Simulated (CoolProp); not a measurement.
A single-stage vapour-compression cycle with 1-butene: evaporating at 289.15 K (dew point), condensing at 353.15 K (bubble point), superheat 8 K, subcooling 8 K, compressor efficiency 0.8, no pressure losses. Each further row changes one setting.

Values from CoolProp's reference Helmholtz-energy equation of state, Lemmon 2005. It is a short technical equation, of lower accuracy than the large ones.

```tsv
case	cooling COP	pressure ratio	discharge temperature (K)	refrigerating effect (kJ/kg)	volumetric capacity (kJ/m³)
as stated	2.79	5.33	365.9	247	1340
evaporating temperature 294.15 K	3.16	4.55	364.9	253	1600
condensing temperature 348.15 K	3.14	4.79	361.0	260	1410
subcooling 13 K	2.94	5.33	365.9	260	1410
superheat 18 K	2.85	5.33	375.5	263	1370
compressor efficiency 0.7	2.44	5.33	371.8	247	1340
```
